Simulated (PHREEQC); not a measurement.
Acid mine or pickling water: an equilibrium model

Synthetic water in mg/L, 20 °C, pH 3.27, pe 9:

| constituent | mg/L |
|---|---|
| Na | 12.8 |
| K | 29.6 |
| Ca | 78.9 |
| Mg | 41.2 |
| Cl | 95.6 |
| S(6) as SO4 | 329 |
| Ba | 2.75 |

Valence states are taken as typed.

The numbers come from PHREEQC with the ion-association model, phreeqc.dat.

| Item | Value |
|---|---|
| ionic strength | 0.0139 mol/kgw |
| specific conductance | 1000 µS/cm |
| total alkalinity | -0.686 meq/kg |
| charge-balance error | -1.1 % |

| species | molality | activity | log γ |
|---|---|---|---|
| SO4-2 | 0.00270 | 0.00170 | -0.200 |
| Cl- | 0.00270 | 0.00239 | -0.052 |
| Ca+2 | 0.00166 | 0.00105 | -0.197 |
| Mg+2 | 0.00139 | 0.000887 | -0.194 |
| K+ | 0.000749 | 0.000664 | -0.052 |
| H+ | 0.000595 | 0.000537 | -0.044 |
| Na+ | 0.000553 | 0.000492 | -0.050 |
| MgSO4 | 0.000310 | 0.000311 | 0.001 |
| CaSO4 | 0.000307 | 0.000307 | 0.001 |
| HSO4- | 8.99e-5 | 7.99e-5 | -0.051 |

This is a speciation only: nothing precipitates in the calculation. Examples of supersaturated solids here: Barite. Others may be too. Species that the database lacks are ignored.
